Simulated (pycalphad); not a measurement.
Computed with pycalphad from the COST 507 light-alloy database (1999), at 1 atm. No gas phase is included, though pure Mn would boil below 2077 °C. These are 1990s assessments: newer ones move some temperatures and phases. Diffusion is slow at the low end, where real alloys seldom reach equilibrium.

Molar enthalpy of Si-31Mn (at.%) in equilibrium (SER reference):

```
T (°C)  H (kJ/mol)                   phases
------  ----------  -----------------------
2077         78.01                   liquid
1927         72.96                   liquid
1777         67.92                   liquid
1627         62.87                   liquid
1477         57.82                   liquid
1327         52.77                   liquid
1252         50.23                   liquid
1177         47.71                   liquid
1102          9.03  MN11SI19 + diamond (Si)
1027          6.95  MN11SI19 + diamond (Si)
877           2.93  MN11SI19 + diamond (Si)
727          -0.89  MN11SI19 + diamond (Si)
577          -4.53  MN11SI19 + diamond (Si)
427          -8.01  MN11SI19 + diamond (Si)
277         -11.38  MN11SI19 + diamond (Si)
```

Cooling from 1177 °C to 1102 °C, across the freezing range, releases 38.7 kJ/mol, or 1060 J/g. The slope is 34 J/(mol K) in the liquid and 28 J/(mol K) just below the solidus, where it includes any heat of precipitation. Liquidus 1170 °C, solidus 1144 °C. Changes were sought between steps of 75 K, so a narrower field can be missed.

Database names, with the compositions (at.%) that they take in these runs: MN11SI19: Si 63 Mn 37.
